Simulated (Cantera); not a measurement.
What does this Cantera script print?

```python
import numpy as np
import cantera as ct

gas_names = """
    C CCL CCL2 CCL3 CCL4 CH CHCL CHCL3 CH2 CH2CL2 CH3 CH3CL CH4 C2 C2CL2 C2CL4 C2CL6 C2H C2HCL
    C2H2,acetylene C2H2,vinylidene C2H3,vinyl C2H4 C2H5 C2H6 C3 C3H3,propargyl C3H4,allene C3H4,propyne
    C3H4,cyclo- C3H5,allyl C3H6,propylene C3H6,cyclo- C3H7,n-propyl C3H7,i-propyl C3H8 C4 C4H2
    C4H4,1,3-cyclo- C4H6,butadiene C4H6,2-butyne C4H6,cyclo- C4H8,1-butene C4H8,cis2-buten
    C4H8,tr2-butene C4H8,isobutene C4H8,cyclo- C4H9,n-butyl C4H9,i-butyl C4H9,s-butyl C4H9,t-butyl
    C4H10,isobutane C4H10,n-butane C5 C5H6,1,3cyclo- C5H8,cyclo- C5H10,1-pentene C5H10,cyclo-
    C5H11,pentyl C5H11,t-pentyl C5H12,n-pentane C5H12,i-pentane CH3C(CH3)2CH3 C6H2 C6H5,phenyl C6H6
    C6H10,cyclo- C6H12,1-hexene C6H12,cyclo- C6H13,n-hexyl C7H7,benzyl C7H8 C7H14,1-heptene
    C7H15,n-heptyl C7H16,n-heptane C8H8,styrene C8H10,ethylbenz C8H16,1-octene C8H17,n-octyl
    C8H18,isooctane C8H18,n-octane C9H19,n-nonyl C10H8,naphthale C10H21,n-decyl C12H9,o-bipheny
    C12H10,bipheny CL CL2 H HCL H2
""".split()
cond_names = """
    C(gr) C6H6(L) C7H8(L) C8H18(L),n-octa
""".split()


def load(file, names, dense=False):
    # The tables refer to 1 bar. Condensed volumes are neglected.
    table = {s.name: s for s in ct.Species.list_from_file(file)}
    out = []
    for n in names:
        d = dict(table[n].input_data)
        d["thermo"] = dict(d["thermo"], **{"reference-pressure": 1e5})
        if dense:
            d["equation-of-state"] = {"model": "constant-volume", "density": "1e6 g/cm^3"}
        out.append(ct.Species.from_dict(d))
    return out


gas = ct.Solution(thermo="ideal-gas", species=load("nasa_gas.yaml", gas_names))
cond = {s.name: ct.Solution(thermo="fixed-stoichiometry", species=[s], name=s.name)
        for s in load("nasa_condensed.yaml", cond_names, dense=True)}
atoms = {
    'CCl4': {'C': 1, 'CL': 4},
    'H2': {'H': 2},
}
top_T = {'C(gr)': 4500}  # K; cautious upper limits of use, not melting points


def equilibrate(T, P, feed):
    n = {}
    for name, mol in feed.items():
        for a, k in atoms[name].items():
            n[a] = n.get(a, 0.0) + k * mol
    gas.TPX = T, P, n
    mass = sum(n.values()) * gas.mean_molecular_weight
    gas.equilibrate("TP")
    valid = [c for c in cond.values() if c.min_temp <= T <= top_T.get(c.name, c.max_temp)]
    mix = ct.Mixture([(gas, mass / gas.mean_molecular_weight)] + [(c, 0.0) for c in valid])
    mix.T, mix.P = T, P
    mix.equilibrate("TP", solver="vcs", rtol=1e-11, max_steps=5000)
    return mix


results = []
feed = {'CCl4': 1, 'H2': 0.48}  # mol
T = 1750  # K
P = 21  # Pa
mix = equilibrate(T, P, feed)
results.append((T, P, feed, dict(zip(mix.species_names, mix.species_moles))))
print(gas.report(threshold=0.0001))
for i in range(1, mix.n_phases):
    print(f"{mix.phase(i).name:16s} {mix.phase_moles(i):12.5e} mol")
```

Result:

```
       temperature   1750 K
          pressure   21 Pa
           density   5.161e-05 kg/m^3
  mean mol. weight   35.759 kg/kmol
   phase of matter   gas

                          1 kg             1 kmol
                     ---------------   ---------------
          enthalpy        2.9446e+06         1.053e+08  J
   internal energy        2.5377e+06        9.0745e+07  J
           entropy              8076        2.8879e+05  J/K
    Gibbs function       -1.1188e+07       -4.0009e+08  J
 heat capacity c_p            691.84             24740  J/K
 heat capacity c_v            459.33             16425  J/K

                      mass frac. Y      mole frac. X     chem. pot. / RT
                     ---------------   ---------------   ---------------
                CL           0.75106           0.75761           -22.812
               CL2         0.0038829         0.0019584           -45.623
               HCL           0.24506           0.24036           -42.117
     [  +88 minor]        3.3272e-06        7.8734e-05

C(gr)             9.99998e-01 mol
```

Method: chemical equilibrium by Gibbs-energy minimisation in Cantera with the NASA 1993 tables (ideal gas, pure condensed phases).
